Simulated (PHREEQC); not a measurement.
Part of a PHREEQC output (ion-association model, phreeqc.dat) (species under 1e-09 mol/kgw left out):

```
Initial solution 1.

-----------------------------Solution composition------------------------------

	Elements           Molality       Moles

	C(4)              5.002e-01   5.002e-01
	K                 1.001e+00   1.001e+00
	S(6)              3.000e-04   3.000e-04

----------------------------Description of solution----------------------------

                                       pH  =  10.870      Charge balance
                                       pe  =   4.000
    Specific Conductance (µS/cm,  68°C)  = 138311
                        Density (g/cm³)  =   1.03664
                               Volume (L)  =   1.03173
                        Activity of water  =   0.974
                 Ionic strength (mol/kgw)  =   1.480e+00
                       Mass of water (kg)  =   1.000e+00
                 Total alkalinity (eq/kg)  =   1.000e+00
                       Total CO2 (mol/kg)  =   5.002e-01
                       Temperature (°C)  =  68.00
                  Electrical balance (eq)  =  -1.670e-13
 Percent error, 100*(Cat-|An|)/(Cat+|An|)  =  -0.00
                               Iterations  =   9
                                  Total H  = 1.110528e+02
                                  Total O  = 5.702796e+01

----------------------------Distribution of species----------------------------

                                               Log       Log       Log    mole V
   Species          Molality    Activity  Molality  Activity     Gamma  cm³/mol

   OH-             2.004e-02   1.056e-02    -1.698    -1.976    -0.278     -0.87
   H2O             5.551e+01   9.741e-01     1.744    -0.011     0.000     18.40
C(4)          5.002e-01
   CO3-2           4.798e-01   6.886e-02    -0.319    -1.162    -0.843     -2.74
   HCO3-           2.038e-02   1.254e-02    -1.691    -1.902    -0.211     29.86
   CO2             2.488e-07   3.498e-07    -6.604    -6.456     0.148     36.65
K             1.001e+00
   K+              1.000e+00   5.550e-01     0.000    -0.256    -0.256     10.87
   KSO4-           1.738e-04   1.070e-04    -3.760    -3.971    -0.211     35.82
S(6)          3.000e-04
   KSO4-           1.738e-04   1.070e-04    -3.760    -3.971    -0.211     35.82
   SO4-2           1.262e-04   1.424e-05    -3.899    -4.847    -0.948     22.48

------------------------------Saturation indices-------------------------------

  Phase               SI** log IAP   log K(341 K,   1 atm)

  CO2(g)           -4.62     -6.46   -1.83  CO2
  H2(g)           -29.91    -33.05   -3.14  H2
  H2O(g)           -0.56     -0.01    0.55  H2O
  O2(g)           -11.09    -14.17   -3.08  O2

**For a gas, SI = log10(fugacity). Fugacity = pressure * phi / 1 atm.
  For ideal gases, phi = 1.
```

**Question.** What share of the C does its main species hold, and what mean charge does dissolved C carry?

**Answer.** CO3-2 holds 96 % of the C; over all its species the charge per C is -1.96.

No solid was allowed to form. The ionic strength is past about 0.7 mol/kgw, beyond the range of this activity model, so the values are rough. Constants without temperature data keep their 25 °C values here. Rows of some solids may be left out of the saturation table. The pe isn't typed and stays at its default of 4, so the indices of metals, sulfur and redox gases mean little. Solids whose constants lack an enthalpy keep their 25 °C log K in the table.
